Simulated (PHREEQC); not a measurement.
Part of a PHREEQC output (ion-association model, phreeqc.dat) (species under 1e-09 mol/kgw left out):

```
Initial solution 1.

-----------------------------Solution composition------------------------------

	Elements           Molality       Moles

	B                 5.900e-03   5.900e-03
	C(4)              6.000e-04   6.000e-04
	Na                1.200e-03   1.200e-03

----------------------------Description of solution----------------------------

                                       pH  =   7.857      Charge balance
                                       pe  =   4.000
    Specific Conductance (µS/cm,  87°C)  = 241
                        Density (g/cm³)  =   0.96749
                               Volume (L)  =   1.03404
                        Activity of water  =   1.000
                 Ionic strength (mol/kgw)  =   1.202e-03
                       Mass of water (kg)  =   1.000e+00
                 Total alkalinity (eq/kg)  =   1.200e-03
                       Total CO2 (mol/kg)  =   6.000e-04
                       Temperature (°C)  =  87.00
                  Electrical balance (eq)  =  -2.286e-12
 Percent error, 100*(Cat-|An|)/(Cat+|An|)  =  -0.00
                               Iterations  =   6
                                  Total H  = 1.110302e+02
                                  Total O  = 5.552573e+01

----------------------------Distribution of species----------------------------

                                               Log       Log       Log    mole V
   Species          Molality    Activity  Molality  Activity     Gamma  cm³/mol

   OH-             2.621e-05   2.507e-05    -4.582    -4.601    -0.019     -5.02
   H+              1.449e-08   1.389e-08    -7.839    -7.857    -0.018      0.00
   H2O             5.551e+01   9.999e-01     1.744    -0.000     0.000     18.63
B             5.900e-03
   H3BO3           5.313e-03   5.314e-03    -2.275    -2.275     0.000     41.95
   H2BO3-          5.872e-04   5.618e-04    -3.231    -3.250    -0.019     (0)
C(4)          6.000e-04
   HCO3-           5.776e-04   5.529e-04    -3.238    -3.257    -0.019     25.29
   CO2             1.780e-05   1.781e-05    -4.750    -4.749     0.000     37.88
   CO3-2           3.505e-06   2.944e-06    -5.455    -5.531    -0.076    -10.65
   NaCO3-          8.752e-07   8.373e-07    -6.058    -6.077    -0.019     -1.55
   NaHCO3          2.667e-07   2.668e-07    -6.574    -6.574     0.000      1.80
Na            1.200e-03
   Na+             1.199e-03   1.147e-03    -2.921    -2.940    -0.019      0.17
   NaCO3-          8.752e-07   8.373e-07    -6.058    -6.077    -0.019     -1.55
   NaHCO3          2.667e-07   2.668e-07    -6.574    -6.574     0.000      1.80

------------------------------Saturation indices-------------------------------

  Phase               SI** log IAP   log K(360 K,   1 atm)

  CO2(g)           -2.82     -4.75   -1.93  CO2
  H2(g)           -23.97    -27.09   -3.12  H2
  H2O(g)           -0.21     -0.00    0.21  H2O
  O2(g)           -18.53    -21.64   -3.11  O2

**For a gas, SI = log10(fugacity). Fugacity = pressure * phi / 1 atm.
  For ideal gases, phi = 1.
```

Q: What share of the C does its main species hold, and what mean charge does dissolved C carry?

A: HCO3- holds 96 % of the C; over all its species the charge per C is -0.98.

No solid was allowed to form. Away from 25 °C the constants follow the database's enthalpies or fits; those with neither stay at their 25 °C values. Rows of some solids may be left out of the saturation table. The pe isn't typed and stays at its default of 4, so the indices of metals, sulfur and redox gases mean little. The printed conductance leaves out ions that have no diffusion coefficient in the database. Solids whose constants lack an enthalpy keep their 25 °C log K in the table.
